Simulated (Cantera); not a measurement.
Feed: 1 mol CHF3, equilibrated at 2225 K and 0.110 bar.

These are equilibrium values from Cantera (NASA tables, ideal gas, pure condensed phases), not measurements of a reactor. Candidate condensed phases: C, C6H6, C7H8, C8H18; 95 gas species. Gases not in the tables: C2F6 and larger saturated fluorocarbons. The numbers say what is thermodynamically allowed, not how fast it happens.

Base state: HF 0.621, CF4 0.253, CF2 0.0897, F 0.0289, CF3 0.00704, CF 0.000361, CHF3 1.45e-5 (mole fractions); condensed: C(graphite).

Task: What changes in the equilibrium state with this change: temperature from 2225 K to 875 K?

Result: 
```
species             before    after
----------------  --------  -------
HF                   0.621    0.667
CF4                  0.253    0.333
CHF3               1.45e-5  4.89e-7
CF2                 0.0897    <1e-9
F                   0.0289    <1e-9
CF3                0.00704    <1e-9
CF                0.000361    <1e-9
C(graphite), mol     0.436    0.500
```
Condensed phases not in the tables: fluorocarbon polymer.
